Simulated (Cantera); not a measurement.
What does this Cantera script print?

```python
import numpy as np
import cantera as ct

gas = ct.Solution("gri30.yaml")
gas.TPX = 1998, 13332, {'CH4': 1, 'CO2': 4.8, 'H2': 0.47, 'N2': 0.13}
reactor = ct.IdealGasConstPressureReactor(gas, energy="off", clone=False)
net = ct.ReactorNet([reactor])
net.rtol, net.atol = 1e-08, 1e-18
show = ['CH4', 'CO2', 'H2', 'CH2', 'CO', 'CH3', 'H2O2']
times = np.geomspace(4e-05, 6, 14)

steps = ct.SolutionArray(gas, extra=["t"])
rows = []
print(f"{'t/s':>10s}{'T/K':>9s}{'P/Pa':>11s}" + "".join(f"{s:>11s}" for s in show))
for t in times:
    while net.time < t:
        t_next = net.step()
        steps.append(gas.state, t=t_next)
    rows.append([np.interp(t, steps.t, y) for y in (steps.T, steps.P, *steps(*show).X.T)])
    print(f"{t:10.3e}{rows[-1][0]:9.1f}{rows[-1][1]:11.4g}" + "".join(f"{x:11.3e}" for x in rows[-1][2:]))
rate = np.gradient(steps.T, steps.t)
print("integrator steps:", len(steps.t))
if steps.T.max() > steps.T[0] + 200:
    print(f"time of steepest temperature rise: {steps.t[rate.argmax()]:.4e} s")
gas.TPX = 1998, 13332, {'CH4': 1, 'CO2': 4.8, 'H2': 0.47, 'N2': 0.13}
gas.equilibrate("TP")
print(f"equilibrium (TP): T = {gas.T:.1f} K  " + "  ".join(f"{s} {gas[s].X[0]:.3e}" for s in show))
```

It prints:

```
       t/s      T/K       P/Pa        CH4        CO2         H2        CH2         CO        CH3       H2O2
 4.000e-05   1998.0  1.333e+04  1.547e-01  7.493e-01  7.394e-02  5.935e-07  1.747e-04  1.403e-03  5.753e-13
 1.001e-04   1998.0  1.333e+04  1.518e-01  7.475e-01  7.482e-02  3.031e-06  8.765e-04  3.364e-03  1.011e-12
 2.503e-04   1998.0  1.333e+04  1.398e-01  7.380e-01  8.080e-02  1.069e-05  5.544e-03  6.693e-03  2.502e-12
 6.260e-04   1998.0  1.333e+04  9.954e-02  6.907e-01  1.099e-01  1.534e-05  2.996e-02  6.826e-03  7.529e-12
 1.566e-03   1998.0  1.333e+04  5.066e-02  5.925e-01  1.255e-01  1.215e-05  9.478e-02  3.851e-03  1.881e-11
 3.916e-03   1998.0  1.333e+04  1.662e-02  4.624e-01  8.504e-02  9.692e-06  2.049e-01  1.663e-03  4.895e-11
 9.795e-03   1998.0  1.333e+04  3.316e-03  3.577e-01  5.172e-02  8.199e-06  3.086e-01  5.617e-04  1.173e-10
 2.450e-02   1998.0  1.333e+04  1.834e-03  2.927e-01  6.589e-02  4.284e-06  3.868e-01  3.055e-04  9.988e-11
 6.128e-02   1998.0  1.333e+04  5.108e-04  2.496e-01  8.157e-02  8.029e-07  4.394e-01  7.493e-05  7.397e-11
 1.533e-01   1998.0  1.333e+04  1.997e-07  2.428e-01  8.424e-02  6.217e-10  4.472e-01  4.316e-08  1.527e-10
 3.834e-01   1998.0  1.333e+04  1.048e-12  2.428e-01  8.414e-02  6.278e-15  4.471e-01  3.127e-13  2.703e-10
 9.590e-01   1998.0  1.333e+04  1.035e-12  2.428e-01  8.414e-02  6.286e-15  4.471e-01  3.112e-13  2.736e-10
 2.399e+00   1998.0  1.333e+04  1.035e-12  2.428e-01  8.414e-02  6.286e-15  4.471e-01  3.112e-13  2.736e-10
 6.000e+00   1998.0  1.333e+04  1.035e-12  2.428e-01  8.414e-02  6.286e-15  4.471e-01  3.112e-13  2.736e-10
integrator steps: 1783
equilibrium (TP): T = 1998.0 K  CH4 1.123e-12  CO2 2.428e-01  H2 8.414e-02  CH2 6.659e-15  CO 4.471e-01  CH3 3.375e-13  H2O2 2.736e-10
```

Detailed kinetics in Cantera: GRI-Mech 3.0 (53 species, 325 reactions).
